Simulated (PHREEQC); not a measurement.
30 mol of Barite (BaSO4) is brought to equilibrium with 1 kg of water, at several temperatures. No CO2 enters from the air. Only these solids could form: Barite.

Base run: PHREEQC, Pitzer model, pitzer.dat. Each further column changes one thing. The table gives dissolved Ba (mol/kgw).

```csv
T (°C),base,database phreeqc.dat,database wateq4f.dat
10,1.03e-5,1.04e-5,?
18,1.14e-5,1.15e-5,9.33e-6
26,1.25e-5,1.26e-5,?
34,1.36e-5,1.37e-5,1.25e-5
42,1.47e-5,1.48e-5,1.39e-5
50,1.57e-5,1.58e-5,?
58,1.66e-5,1.67e-5,1.63e-5
66,1.74e-5,1.75e-5,?
74,1.81e-5,1.82e-5,1.78e-5
82,1.86e-5,1.88e-5,1.81e-5
90,1.90e-5,1.91e-5,1.83e-5
```

**Question.** Some entries are withheld; supply them.

**Answer.** 
- 10, database wateq4f.dat: 7.76e-6
- 26, database wateq4f.dat: 1.09e-5
- 50, database wateq4f.dat: 1.52e-5
- 66, database wateq4f.dat: 1.71e-5

Constants without temperature data keep their 25 °C values here. pitzer.dat has no redox and few complexes: it carries them in its interaction parameters. phreeqc.dat and wateq4f.dat share most of their constants, so their agreement is no independent check.
